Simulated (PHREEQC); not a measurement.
Part of a PHREEQC output (ion-association model, phreeqc.dat) (species under 1e-09 mol/kgw left out):

```
Initial solution 1.

-----------------------------Solution composition------------------------------

	Elements           Molality       Moles

	B                 1.300e-02   1.300e-02
	F                 6.880e-01   6.880e-01
	N(-3)             3.020e-01   3.020e-01
	Si                1.600e-02   1.600e-02

----------------------------Description of solution----------------------------

                                       pH  =   2.909      Charge balance
                                       pe  =   4.000
    Specific Conductance (µS/cm,  25°C)  = 23679
                        Density (g/cm³)  =   1.00567
                               Volume (L)  =   1.01365
                        Activity of water  =   0.987
                 Ionic strength (mol/kgw)  =   3.196e-01
                       Mass of water (kg)  =   1.000e+00
                 Total alkalinity (eq/kg)  =  -3.860e-01
                       Temperature (°C)  =  25.00
                  Electrical balance (eq)  =  -4.066e-15
 Percent error, 100*(Cat-|An|)/(Cat+|An|)  =  -0.00
                               Iterations  =  13
                                  Total H  = 1.125035e+02
                                  Total O  = 5.550624e+01

----------------------------Distribution of species----------------------------

                                               Log       Log       Log    mole V
   Species          Molality    Activity  Molality  Activity     Gamma  cm³/mol

   H+              1.579e-03   1.232e-03    -2.802    -2.909    -0.108      0.00
   H2O             5.551e+01   9.869e-01     1.744    -0.006     0.000     18.07
B             1.300e-02
   BF4-            1.298e-02   9.502e-03    -1.887    -2.022    -0.135     (0)
   BF3OH-          2.465e-05   1.805e-05    -4.608    -4.744    -0.135     (0)
   BF2(OH)2-       1.740e-07   1.274e-07    -6.760    -6.895    -0.135     (0)
F             6.880e-01
   HF              1.777e-01   1.913e-01    -0.750    -0.718     0.032     12.50
   F-              1.548e-01   1.035e-01    -0.810    -0.985    -0.175     -0.81
   HF2-            1.038e-01   7.598e-02    -0.984    -1.119    -0.135     22.56
   SiF6-2          1.600e-02   4.037e-03    -1.796    -2.394    -0.598     44.59
   BF4-            1.298e-02   9.502e-03    -1.887    -2.022    -0.135     (0)
   BF3OH-          2.465e-05   1.805e-05    -4.608    -4.744    -0.135     (0)
   BF2(OH)2-       1.740e-07   1.274e-07    -6.760    -6.895    -0.135     (0)
N(-3)         3.020e-01
   NH4+            3.020e-01   1.919e-01    -0.520    -0.717    -0.197     18.31
   NH3             8.249e-08   8.879e-08    -7.084    -7.052     0.032     24.42
Si            1.600e-02
   SiF6-2          1.600e-02   4.037e-03    -1.796    -2.394    -0.598     44.59

------------------------------Saturation indices-------------------------------

  Phase               SI** log IAP   log K(298 K,   1 atm)

  Chalcedony      -11.49    -15.04   -3.55  SiO2
  H2(g)           -13.87    -16.97   -3.10  H2
  H2O(g)           -1.51     -0.01    1.50  H2O
  NH3(g)           -8.85     -7.05    1.80  NH3
  O2(g)           -55.56    -58.45   -2.89  O2
  Quartz          -11.06    -15.04   -3.98  SiO2
  SiO2(a)         -12.33    -15.04   -2.71  SiO2

**For a gas, SI = log10(fugacity). Fugacity = pressure * phi / 1 atm.
  For ideal gases, phi = 1.
```

### Question
What share of the F does its main species hold, and what mean charge does dissolved F carry?

### Answer
HF2- holds 30 % of the F; over all its species the charge per F is -0.44.

Precipitation was switched off in this run. SiF6-2 is the database's only silicon fluoride. Real BF4- forms and hydrolyses slowly; the run takes it at equilibrium. Rows of some solids may be left out of the saturation table. The pe isn't typed and stays at its default of 4, so the indices of metals, sulfur and redox gases mean little. The printed conductance leaves out ions that have no diffusion coefficient in the database.
